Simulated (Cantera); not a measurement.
Feed: 1 mol CCl₄, 0.22 mol H₂, held at 3573 K and 0.133 bar.

Method: chemical equilibrium by Gibbs-energy minimisation in Cantera with the NASA 1993 tables (ideal gas, pure condensed phases). Candidate condensed phases: C, C₆H₆, C₇H₈, C₈H₁₈; 91 gas species. The tables' values for CCl are old estimates; treat these amounts as uncertain. The numbers say what is thermodynamically allowed, not how fast it happens.

Base state: Cl 0.823, H 0.0661, C₃ 0.0529, HCl 0.0228, C 0.0190, C₂ 0.0116, C₂H 0.00150, H₂ 0.00121 (mole fractions); condensed: gas only.

Q: What changes in the equilibrium state with this change: pressure from 0.133 bar to 1.00 bar?

A: 
```tsv
species	before	after
Cl	0.823	0.834
HCl	0.0228	0.0674
C₃	0.0529	0.0507
H	0.0661	0.0258
C	0.0190	0.00489
C₂	0.0116	0.00576
C₂Cl₂	8.26e-6	0.000237
C₄H₂	2.26e-6	3.58e-5
CCl₂	3.48e-6	5.18e-5
C₂HCl	5.83e-5	0.000644
Cl₂	0.000189	0.00146
C(graphite), mol	0	0.122
```
